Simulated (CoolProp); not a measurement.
A single-stage vapour-compression cycle with the fluid: evaporating at 287.15 K (dew point), condensing at 315.15 K (bubble point), superheat 0 K, subcooling 8 K, compressor efficiency 0.85, no pressure losses. The same conditions are run with several fluids, on thermodynamics alone (safety and materials aside).

The numbers come from the reference Helmholtz-energy equation of state of each fluid (R142b: Lemmon 2006; propane: Lemmon 2009; isobutene: Lemmon 2005; R404A: Lemmon 2003; CF3OCH3 (HFE-143m): Akasaka 2012; C3F8 (R218): Lemmon 2006) in CoolProp. Blends and air are pseudo-pure fits.

```json
[
 {"fluid": "R142b", "cooling COP": "8.20", "pressure ratio": "2.33", "discharge temperature (K)": "319.7", "refrigerating effect (kJ/kg)": "183", "volumetric capacity (kJ/m³)": "1970"},
 {"fluid": "propane", "cooling COP": "7.84", "pressure ratio": "[?]", "discharge temperature (K)": "320.6", "refrigerating effect (kJ/kg)": "300", "volumetric capacity (kJ/m³)": "4620"},
 {"fluid": "isobutene", "cooling COP": "8.20", "pressure ratio": "[?]", "discharge temperature (K)": "317.3", "refrigerating effect (kJ/kg)": "[?]", "volumetric capacity (kJ/m³)": "1760"},
 {"fluid": "R404A", "cooling COP": "7.35", "pressure ratio": "[?]", "discharge temperature (K)": "321.0", "refrigerating effect (kJ/kg)": "122", "volumetric capacity (kJ/m³)": "5750"},
 {"fluid": "CF3OCH3 (HFE-143m)", "cooling COP": "7.98", "pressure ratio": "2.23", "discharge temperature (K)": "317.9", "refrigerating effect (kJ/kg)": "158", "volumetric capacity (kJ/m³)": "3100"},
 {"fluid": "C3F8 (R218)", "cooling COP": "7.13", "pressure ratio": "2.10", "discharge temperature (K)": "315.1", "refrigerating effect (kJ/kg)": "59.4", "volumetric capacity (kJ/m³)": "3670"}
]
```

### Question
Complete the blanks.

### Answer

- propane, pressure ratio: 2.01
- isobutene, pressure ratio: 2.30
- isobutene, refrigerating effect (kJ/kg): 323
- R404A, pressure ratio: 2.09

The compression ends wet for: C3F8 (R218).
